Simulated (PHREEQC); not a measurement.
Part of a PHREEQC output (ion-association model, phreeqc.dat) (species under 1e-09 mol/kgw left out):

```
Initial solution 1.

-----------------------------Solution composition------------------------------

	Elements           Molality       Moles

	K                 4.200e-02   4.200e-02
	P                 2.100e-02   2.100e-02

----------------------------Description of solution----------------------------

                                       pH  =   8.997      Charge balance
                                       pe  =   4.000
    Specific Conductance (µS/cm,  55°C)  = 7317
                        Density (g/cm³)  =   0.98875
                               Volume (L)  =   1.01508
                        Activity of water  =   0.999
                 Ionic strength (mol/kgw)  =   6.164e-02
                       Mass of water (kg)  =   1.000e+00
                 Total alkalinity (eq/kg)  =   2.100e-02
                       Temperature (°C)  =  55.00
                  Electrical balance (eq)  =  -2.285e-15
 Percent error, 100*(Cat-|An|)/(Cat+|An|)  =  -0.00
                               Iterations  =   9
                                  Total H  = 1.110336e+02
                                  Total O  = 5.559031e+01

----------------------------Distribution of species----------------------------

                                               Log       Log       Log    mole V
   Species          Molality    Activity  Molality  Activity     Gamma  cm³/mol

   OH-             9.235e-05   7.269e-05    -4.035    -4.139    -0.104     -3.52
   H+              1.201e-09   1.006e-09    -8.921    -8.997    -0.077      0.00
   H2O             5.551e+01   9.989e-01     1.744    -0.000     0.000     18.28
K             4.200e-02
   K+              4.134e-02   3.261e-02    -1.384    -1.487    -0.103      9.88
   KHPO4-          6.618e-04   5.346e-04    -3.179    -3.272    -0.093     36.78
P             2.100e-02
   HPO4-2          2.014e-02   8.409e-03    -1.696    -2.075    -0.379      6.16
   KHPO4-          6.618e-04   5.346e-04    -3.179    -3.272    -0.093     36.78
   H2PO4-          1.448e-04   1.169e-04    -3.839    -3.932    -0.093     32.72
   PO4-3           5.240e-05   6.498e-06    -4.281    -5.187    -0.907    -24.36

------------------------------Saturation indices-------------------------------

  Phase               SI** log IAP   log K(328 K,   1 atm)

  H2(g)           -26.12    -29.26   -3.14  H2
  H2O(g)           -0.81     -0.00    0.81  H2O
  O2(g)           -22.01    -25.06   -3.05  O2

**For a gas, SI = log10(fugacity). Fugacity = pressure * phi / 1 atm.
  For ideal gases, phi = 1.
```

### Question
What share of the P does its main species hold, and what mean charge does dissolved P carry?

### Answer
HPO4-2 holds 96 % of the P; over all its species the charge per P is -1.96.

No solid was allowed to form. Species that the database lacks are ignored. Constants without temperature data keep their 25 °C values here. Rows of some solids may be left out of the saturation table. The pe isn't typed and stays at its default of 4, so the indices of metals, sulfur and redox gases mean little. Solids whose constants lack an enthalpy keep their 25 °C log K in the table.
